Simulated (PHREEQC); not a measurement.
Copper plating or etch bath: an equilibrium model

Dissolve 0.083 mol Cu(NO3)2, 6.2e-05 mol HBF4 and 0.0011 mol KCl per kg of water at 20 °C. Closed to the air; pH follows from the charge balance.

The numbers come from PHREEQC with the ion-association model, wateq4f.dat.

Problem. Give the saturation index SI = log(IAP/K) of Cu(OH)2 (Cu(OH)2), Tenorite (CuO), Cu2(OH)3NO3 (Cu2(OH)3NO3), before anything precipitates. Which could form?

Solution. Cu(OH)2 -2.94; Tenorite -1.92; Cu2(OH)3NO3 -2.36. All of them are undersaturated. (pH 3.74.)

Real BF4- forms and hydrolyses slowly; the run takes it at equilibrium.
